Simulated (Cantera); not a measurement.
Cantera run:

```python
import numpy as np
import cantera as ct

gas_names = """
    C CCL CCL2 CCL3 CCL4 CH CHCL CHCL3 CH2 CH2CL2 CH3 CH3CL CH4 C2 C2CL2 C2CL4 C2CL6 C2H C2HCL
    C2H2,acetylene C2H2,vinylidene C2H3,vinyl C2H4 C2H5 C2H6 C3 C3H3,propargyl C3H4,allene C3H4,propyne
    C3H4,cyclo- C3H5,allyl C3H6,propylene C3H6,cyclo- C3H7,n-propyl C3H7,i-propyl C3H8 C4 C4H2
    C4H4,1,3-cyclo- C4H6,butadiene C4H6,2-butyne C4H6,cyclo- C4H8,1-butene C4H8,cis2-buten
    C4H8,tr2-butene C4H8,isobutene C4H8,cyclo- C4H9,n-butyl C4H9,i-butyl C4H9,s-butyl C4H9,t-butyl
    C4H10,isobutane C4H10,n-butane C5 C5H6,1,3cyclo- C5H8,cyclo- C5H10,1-pentene C5H10,cyclo-
    C5H11,pentyl C5H11,t-pentyl C5H12,n-pentane C5H12,i-pentane CH3C(CH3)2CH3 C6H2 C6H5,phenyl C6H6
    C6H10,cyclo- C6H12,1-hexene C6H12,cyclo- C6H13,n-hexyl C7H7,benzyl C7H8 C7H14,1-heptene
    C7H15,n-heptyl C7H16,n-heptane C8H8,styrene C8H10,ethylbenz C8H16,1-octene C8H17,n-octyl
    C8H18,isooctane C8H18,n-octane C9H19,n-nonyl C10H8,naphthale C10H21,n-decyl C12H9,o-bipheny
    C12H10,bipheny CL CL2 H HCL H2 Si SiC SiC2 SiC4H12 SiCL SiCL2 SiCL3 SiCL4 SiH SiHCL3 SiH2 SiH2CL2
    SiH3 SiH3CL SiH4 Si2 Si2C Si3
""".split()
cond_names = """
    C(gr) C6H6(L) C7H8(L) C8H18(L),n-octa Si(cr) Si(L) SiC(b)
""".split()


def load(file, names, dense=False):
    # The tables refer to 1 bar. Condensed volumes are neglected.
    table = {s.name: s for s in ct.Species.list_from_file(file)}
    out = []
    for n in names:
        d = dict(table[n].input_data)
        d["thermo"] = dict(d["thermo"], **{"reference-pressure": 1e5})
        if dense:
            d["equation-of-state"] = {"model": "constant-volume", "density": "1e6 g/cm^3"}
        out.append(ct.Species.from_dict(d))
    return out


gas = ct.Solution(thermo="ideal-gas", species=load("nasa_gas.yaml", gas_names))
cond = {s.name: ct.Solution(thermo="fixed-stoichiometry", species=[s], name=s.name)
        for s in load("nasa_condensed.yaml", cond_names, dense=True)}
atoms = {
    'SiH2Cl2': {'Si': 1, 'H': 2, 'CL': 2},
    'C2H4': {'C': 2, 'H': 4},
    'H2': {'H': 2},
}
top_T = {'C(gr)': 4500, 'SiC(b)': 3050}  # K; cautious upper limits of use, not melting points


def equilibrate(T, P, feed):
    n = {}
    for name, mol in feed.items():
        for a, k in atoms[name].items():
            n[a] = n.get(a, 0.0) + k * mol
    gas.TPX = T, P, n
    mass = sum(n.values()) * gas.mean_molecular_weight
    gas.equilibrate("TP")
    valid = [c for c in cond.values() if c.min_temp <= T <= top_T.get(c.name, c.max_temp)]
    mix = ct.Mixture([(gas, mass / gas.mean_molecular_weight)] + [(c, 0.0) for c in valid])
    mix.T, mix.P = T, P
    mix.equilibrate("TP", solver="vcs", rtol=1e-11, max_steps=5000)
    return mix


results = []
T = 2250  # K
P = 1333.22  # Pa
for m in [150, 190, 230, 290, 360, 440, 550, 680, 840, 1000, 1300, 1600, 2000]:
    feed = {'SiH2Cl2': 1, 'C2H4': 0.025, 'H2': m}  # mol
    mix = equilibrate(T, P, feed)
    results.append((T, P, feed, dict(zip(mix.species_names, mix.species_moles))))
    x = sorted(zip(gas.X, gas.species_names), reverse=True)
    print(f"T = {T:g} K  P = {P:g} Pa  n(H2) = {m:g} mol  gas = {mix.phase_moles(0):.4g} mol")
    print("   x: " + "  ".join(f"{s} {v:.3e}" for v, s in x if v > 1e-06))
    print("   condensed (mol): " + ("  ".join(f"{mix.phase(i).name} {mix.phase_moles(i):.4g}"
          for i in range(1, mix.n_phases) if mix.phase_moles(i) > 1e-12) or "none"))
```

It prints:

```
T = 2250 K  P = 1333.22 Pa  n(H2) = 150 mol  gas = 157.9 mol
   x: H2 9.195e-01  H 6.167e-02  HCL 1.193e-02  Si 5.718e-03  CL 5.792e-04  SiH 2.547e-04  C2H2,acetylene 9.922e-05  SiCL 8.356e-05  Si2C 7.356e-05  SiH2 4.436e-05  SiCL2 3.660e-05  SiC2 2.132e-05  Si2 1.297e-05
   condensed (mol): none
T = 2250 K  P = 1333.22 Pa  n(H2) = 190 mol  gas = 199.2 mol
   x: H2 9.232e-01  H 6.180e-02  HCL 9.490e-03  Si 4.587e-03  CL 4.598e-04  SiH 2.048e-04  C2H2,acetylene 8.742e-05  SiCL 5.321e-05  Si2C 4.434e-05  SiH2 3.573e-05  SiCL2 1.851e-05  SiC2 1.501e-05  Si2 8.345e-06
   condensed (mol): none
T = 2250 K  P = 1333.22 Pa  n(H2) = 230 mol  gas = 240.5 mol
   x: H2 9.257e-01  H 6.188e-02  HCL 7.877e-03  Si 3.828e-03  CL 3.811e-04  SiH 1.711e-04  C2H2,acetylene 7.752e-05  SiCL 3.682e-05  SiH2 2.990e-05  Si2C 2.905e-05  SiC2 1.108e-05  SiCL2 1.061e-05  Si2 5.814e-06
   condensed (mol): none
T = 2250 K  P = 1333.22 Pa  n(H2) = 290 mol  gas = 302.4 mol
   x: H2 9.281e-01  H 6.196e-02  HCL 6.276e-03  Si 3.067e-03  CL 3.033e-04  SiH 1.373e-04  C2H2,acetylene 6.583e-05  SiH2 2.402e-05  SiCL 2.347e-05  Si2C 1.716e-05  SiC2 7.518e-06  SiCL2 5.383e-06  Si2 3.731e-06
   condensed (mol): none
T = 2250 K  P = 1333.22 Pa  n(H2) = 360 mol  gas = 374.7 mol
   x: H2 9.299e-01  H 6.202e-02  HCL 5.072e-03  Si 2.489e-03  CL 2.449e-04  SiH 1.115e-04  C2H2,acetylene 5.572e-05  SiH2 1.953e-05  SiCL 1.538e-05  Si2C 1.038e-05  SiC2 5.153e-06  SiCL2 2.847e-06  Si2 2.457e-06
   condensed (mol): none
T = 2250 K  P = 1333.22 Pa  n(H2) = 440 mol  gas = 457.3 mol
   x: H2 9.313e-01  H 6.207e-02  HCL 4.160e-03  Si 2.047e-03  CL 2.007e-04  SiH 9.179e-05  C2H2,acetylene 4.726e-05  SiH2 1.609e-05  SiCL 1.037e-05  Si2C 6.466e-06  SiC2 3.590e-06  Si2 1.662e-06  SiCL2 1.573e-06
   condensed (mol): none
T = 2250 K  P = 1333.22 Pa  n(H2) = 550 mol  gas = 570.8 mol
   x: H2 9.326e-01  H 6.211e-02  HCL 3.335e-03  Si 1.646e-03  CL 1.608e-04  SiH 7.383e-05  C2H2,acetylene 3.900e-05  SiH2 1.295e-05  SiCL 6.675e-06  Si2C 3.792e-06  SiC2 2.378e-06  Si2 1.074e-06
   condensed (mol): none
T = 2250 K  P = 1333.22 Pa  n(H2) = 680 mol  gas = 705 mol
   x: H2 9.336e-01  H 6.215e-02  HCL 2.702e-03  Si 1.336e-03  CL 1.302e-04  SiH 5.996e-05  C2H2,acetylene 3.227e-05  SiH2 1.052e-05  SiCL 4.387e-06  Si2C 2.271e-06  SiC2 1.595e-06
   condensed (mol): none
T = 2250 K  P = 1333.22 Pa  n(H2) = 840 mol  gas = 870.1 mol
   x: H2 9.344e-01  H 6.217e-02  HCL 2.190e-03  Si 1.084e-03  CL 1.055e-04  SiH 4.869e-05  C2H2,acetylene 2.658e-05  SiH2 8.547e-06  SiCL 2.885e-06  Si2C 1.358e-06  SiC2 1.066e-06
   condensed (mol): none
T = 2250 K  P = 1333.22 Pa  n(H2) = 1000 mol  gas = 1035 mol
   x: H2 9.349e-01  H 6.219e-02  HCL 1.841e-03  Si 9.124e-04  CL 8.864e-05  SiH 4.099e-05  C2H2,acetylene 2.257e-05  SiH2 7.197e-06  SiCL 2.041e-06
   condensed (mol): none
T = 2250 K  P = 1333.22 Pa  n(H2) = 1300 mol  gas = 1345 mol
   x: H2 9.355e-01  H 6.221e-02  HCL 1.418e-03  Si 7.033e-04  CL 6.823e-05  SiH 3.161e-05  C2H2,acetylene 1.758e-05  SiH2 5.552e-06  SiCL 1.211e-06
   condensed (mol): none
T = 2250 K  P = 1333.22 Pa  n(H2) = 1600 mol  gas = 1655 mol
   x: H2 9.359e-01  H 6.222e-02  HCL 1.152e-03  Si 5.722e-04  CL 5.546e-05  SiH 2.572e-05  C2H2,acetylene 1.438e-05  SiH2 4.519e-06
   condensed (mol): none
T = 2250 K  P = 1333.22 Pa  n(H2) = 2000 mol  gas = 2067 mol
   x: H2 9.363e-01  H 6.224e-02  HCL 9.225e-04  Si 4.583e-04  CL 4.438e-05  SiH 2.060e-05  C2H2,acetylene 1.157e-05  SiH2 3.620e-06
   condensed (mol): none
```

These are equilibrium values from Cantera (NASA tables, ideal gas, pure condensed phases), not measurements of a reactor. The tables' values for SiCl are old estimates; treat these amounts as uncertain. Gases not in the tables: Si2H6 and higher silanes.
